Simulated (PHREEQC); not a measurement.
0.025 g of hydrous ferric oxide (600 m²/g; 0.2 weak and 0.005 strong sites per Fe, Dzombak-Morel constants, diffuse double layer) in 1 kg of water with 0.005 mol/kgw of an inert sodium salt and 1.6e-05 mol CdCl2, at 25 °C; the pH is set by adding NaOH or the inert anion's acid. Oxygen is held at 0.21 atm. CO2 from the air is kept out. Nothing may precipitate in this run.

Equilibrium calculation in PHREEQC: ion-association model, wateq4f.dat.

Problem. Predict Cd sorbed (%), surface charge σ (C/m²), surface potential ψ (mV) at pH = 6, 7.33, 9.33, 10.

Solution. 
| pH | Cd sorbed (%) | surface charge σ (C/m²) | surface potential ψ (mV) |
|---|---|---|---|
| 6 | 2.1 | 0.038 | 114 |
| 7.33 | 18.4 | 0.009 | 49 |
| 9.33 | 99.3 | -0.005 | -31 |
| 10 | 99.9 | -0.015 | -67 |
